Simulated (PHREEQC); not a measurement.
Part of a PHREEQC output (ion-association model, wateq4f.dat) (species under 1e-09 mol/kgw left out):

```
Initial solution 1.

-----------------------------Solution composition------------------------------

	Elements           Molality       Moles

	Cl                1.629e-01   1.629e-01
	K                 2.900e-03   2.900e-03
	S(6)              2.200e-01   2.200e-01
	Zn                2.200e-01   2.200e-01

----------------------------Description of solution----------------------------

                                       pH  =   1.219      Charge balance
                                       pe  =   4.000
                        Activity of water  =   0.990
                 Ionic strength (mol/kgw)  =   5.482e-01
                       Mass of water (kg)  =   1.000e+00
                 Total alkalinity (eq/kg)  =  -1.600e-01
                       Temperature (°C)  =  25.00
                  Electrical balance (eq)  =   1.645e-10
 Percent error, 100*(Cat-|An|)/(Cat+|An|)  =   0.00
                               Iterations  =   9
                                  Total H  = 1.111724e+02
                                  Total O  = 5.638622e+01

----------------------------Distribution of species----------------------------

                                               Log       Log       Log    mole V
   Species          Molality    Activity  Molality  Activity     Gamma  cm³/mol

   H+              7.930e-02   6.038e-02    -1.101    -1.219    -0.118      0.00
   H2O             5.551e+01   9.902e-01     1.744    -0.004     0.000     18.07
Cl            1.629e-01
   Cl-             1.485e-01   9.461e-02    -0.828    -1.024    -0.196     (0)
   ZnCl+           1.253e-02   8.065e-03    -1.902    -2.093    -0.191     (0)
   ZnCl2           7.042e-04   7.989e-04    -3.152    -3.097     0.055     (0)
   ZnCl3-          1.318e-04   8.481e-05    -3.880    -4.072    -0.191     (0)
   ZnCl4-2         1.932e-05   4.021e-06    -4.714    -5.396    -0.682     (0)
   ZnOHCl          1.434e-09   1.627e-09    -8.843    -8.789     0.055     (0)
K             2.900e-03
   K+              2.738e-03   1.744e-03    -2.563    -2.758    -0.196     (0)
   KSO4-           1.620e-04   1.113e-04    -3.790    -3.954    -0.163     (0)
S(6)          2.200e-01
   HSO4-           8.070e-02   5.328e-02    -1.093    -1.273    -0.180     (0)
   ZnSO4           5.940e-02   6.739e-02    -1.226    -1.171     0.055     (0)
   SO4-2           4.586e-02   9.077e-03    -1.339    -2.042    -0.704     (0)
   Zn(SO4)2-2      1.694e-02   4.972e-03    -1.771    -2.303    -0.532     (0)
   KSO4-           1.620e-04   1.113e-04    -3.790    -3.954    -0.163     (0)
Zn            2.200e-01
   Zn+2            1.303e-01   3.167e-02    -0.885    -1.499    -0.614     (0)
   ZnSO4           5.940e-02   6.739e-02    -1.226    -1.171     0.055     (0)
   Zn(SO4)2-2      1.694e-02   4.972e-03    -1.771    -2.303    -0.532     (0)
   ZnCl+           1.253e-02   8.065e-03    -1.902    -2.093    -0.191     (0)
   ZnCl2           7.042e-04   7.989e-04    -3.152    -3.097     0.055     (0)
   ZnCl3-          1.318e-04   8.481e-05    -3.880    -4.072    -0.191     (0)
   ZnCl4-2         1.932e-05   4.021e-06    -4.714    -5.396    -0.682     (0)
   ZnOHCl          1.434e-09   1.627e-09    -8.843    -8.789     0.055     (0)

------------------------------Saturation indices-------------------------------

  Phase               SI** log IAP   log K(298 K,   1 atm)

  Bianchite        -1.80     -3.57   -1.76  ZnSO4:6H2O
  Goslarite        -1.61     -3.57   -1.96  ZnSO4:7H2O
  H2(g)           -10.44    -13.59   -3.15  H2
  H2O(g)           -1.51     -0.00    1.51  H2O
  O2(g)           -62.32    -65.21   -2.89  O2
  Zincite(c)      -10.21      0.93   11.14  ZnO
  Zincosite        -6.55     -3.54    3.01  ZnSO4
  Zn(OH)2-a       -11.52      0.93   12.45  Zn(OH)2
  Zn(OH)2-b       -10.82      0.93   11.75  Zn(OH)2
  Zn(OH)2-c       -11.27      0.93   12.20  Zn(OH)2
  Zn(OH)2-e       -10.57      0.93   11.50  Zn(OH)2
  Zn(OH)2-g       -10.78      0.93   11.71  Zn(OH)2
  Zn2(OH)2SO4     -10.11     -2.61    7.50  Zn2(OH)2SO4
  Zn2(OH)3Cl      -15.58     -0.38   15.20  Zn2(OH)3Cl
  Zn3O(SO4)2      -25.17     -6.15   19.02  ZnO:2ZnSO4
  Zn4(OH)6SO4     -29.15     -0.75   28.40  Zn4(OH)6SO4
  Zn5(OH)8Cl2     -38.33      0.17   38.50  Zn5(OH)8Cl2
  ZnCl2           -10.58     -3.55    7.03  ZnCl2
  ZnMetal         -35.26     -9.50   25.76  Zn
  ZnO(a)          -10.38      0.93   11.31  ZnO
  ZnSO4:H2O        -2.98     -3.55   -0.57  ZnSO4:H2O

**For a gas, SI = log10(fugacity). Fugacity = pressure * phi / 1 atm.
  For ideal gases, phi = 1.
```

Task: What share of the S does its main species hold, and what mean charge does dissolved S carry?

Result: HSO4- holds 37 % of the S; over all its species the charge per S is -0.94.

No solid was allowed to form. Complexes and solids missing from the database can't appear. Rows of some solids may be left out of the saturation table. The pe isn't typed and stays at its default of 4, so the indices of metals, sulfur and redox gases mean little.
